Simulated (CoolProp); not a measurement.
A simple Rankine cycle with CF3OCH3 (HFE-143m): condensing at 306.15 K, boiler at 2.92 MPa, turbine inlet 419 K, turbine efficiency 0.65, pump efficiency 0.6, no recuperator. Each further row changes one setting.

Computed with CoolProp (reference Helmholtz-energy equation of state, Akasaka 2012).

```json
[
 {"case": "as stated", "thermal efficiency (%)": "8.0", "net work (kJ/kg)": "21.6", "heat in (kJ/kg)": "270", "turbine exit temperature (K)": "375.9", "volume ratio over the turbine": "4.34"},
 {"case": "condensing temperature 298.15 K", "thermal efficiency (%)": "9.1", "net work (kJ/kg)": "25.5", "heat in (kJ/kg)": "281", "turbine exit temperature (K)": "370.5", "volume ratio over the turbine": "5.45"},
 {"case": "boiler pressure 2.04 MPa", "thermal efficiency (%)": "6.4", "net work (kJ/kg)": "17.9", "heat in (kJ/kg)": "281", "turbine exit temperature (K)": "389.7", "volume ratio over the turbine": "2.90"},
 {"case": "turbine efficiency 0.55", "thermal efficiency (%)": "6.6", "net work (kJ/kg)": "17.7", "heat in (kJ/kg)": "270", "turbine exit temperature (K)": "379.3", "volume ratio over the turbine": "4.40"}
]
```
